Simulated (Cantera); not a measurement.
Input (Python, Cantera):

```python
import numpy as np
import cantera as ct

gas = ct.Solution("gri30.yaml")
gas.TPX = 400, 580000, {'C2H6': 1, 'O2': 2.92, 'N2': 12.5}
flame = ct.FreeFlame(gas, width=0.012)
flame.set_refine_criteria(ratio=3, slope=0.08, curve=0.16)
flame.transport_model = "mixture-averaged"
flame.solve(loglevel=0, auto=True)
z, T = flame.grid, flame.T
thick = (T[-1] - T[0]) / np.gradient(T, z).max()
show = ['C2H6', 'O2', 'NO2', 'OH', 'CO', 'H2O']
print(f"laminar burning velocity  {flame.velocity[0] * 100:.3f} cm/s")
print(f"burnt temperature         {T[-1]:.1f} K")
print(f"thermal thickness         {thick * 1e3:.4f} mm")
print(f"grid points               {len(z)}")
z0 = z[flame.heat_release_rate.argmax()]
print(f"{'z/mm':>9s}{'T/K':>9s}{'u/(m/s)':>9s}" + "".join(f"{s:>11s}" for s in show))
rows = []
for k in (-3, -2, -1.5, -1, -0.5, -0.25, 0, 0.25, 0.5, 1, 2, 4, 8):
    zz = z0 + k * thick
    rows.append([k * thick, np.interp(zz, z, T), np.interp(zz, z, flame.velocity),
                 *(np.interp(zz, z, flame.X[gas.species_index(s)]) for s in show)])
    print(f"{rows[-1][0] * 1e3:9.3f}{rows[-1][1]:9.1f}{rows[-1][2]:9.3f}" + "".join(f"{x:11.3e}" for x in rows[-1][3:]))
```

It prints:

```
laminar burning velocity  29.960 cm/s
burnt temperature         2131.0 K
thermal thickness         0.1082 mm
grid points               154
     z/mm      T/K  u/(m/s)       C2H6         O2        NO2         OH         CO        H2O
   -0.325    400.5    0.300  6.081e-02  1.775e-01  2.095e-09  3.690e-15  1.285e-05  9.127e-05
   -0.216    405.5    0.305  6.060e-02  1.766e-01  3.100e-08  4.535e-13  1.501e-04  8.695e-04
   -0.162    424.0    0.320  6.016e-02  1.746e-01  1.631e-07  8.334e-12  6.809e-04  3.424e-03
   -0.108    541.2    0.413  5.715e-02  1.637e-01  1.293e-06  4.723e-10  4.464e-03  1.725e-02
   -0.054   1017.0    0.798  3.723e-02  1.173e-01  4.314e-06  1.840e-06  2.313e-02  6.424e-02
   -0.027   1426.5    1.142  1.416e-02  7.403e-02  1.378e-06  7.282e-05  4.240e-02  1.008e-01
    0.000   1800.5    1.459  6.425e-04  3.166e-02  5.409e-08  7.865e-04  6.007e-02  1.322e-01
    0.027   1970.0    1.594  1.560e-06  1.031e-02  1.286e-08  2.213e-03  6.013e-02  1.454e-01
    0.054   2024.4    1.632  6.724e-09  3.677e-03  1.038e-08  2.746e-03  5.428e-02  1.480e-01
    0.108   2066.0    1.659  1.772e-12  1.046e-03  8.060e-09  2.394e-03  4.902e-02  1.484e-01
    0.216   2097.8    1.682  1.653e-16  3.509e-04  5.534e-09  1.586e-03  4.755e-02  1.495e-01
    0.433   2117.4    1.696  5.923e-19  1.032e-04  3.393e-09  8.793e-04  4.750e-02  1.508e-01
    0.866   2126.6    1.703  7.475e-21  2.643e-05  2.055e-09  4.505e-04  4.756e-02  1.515e-01
```

Detailed kinetics in Cantera: GRI-Mech 3.0 (53 species, 325 reactions). Burning velocities carry a grid error of a few per cent, more on coarse grids.
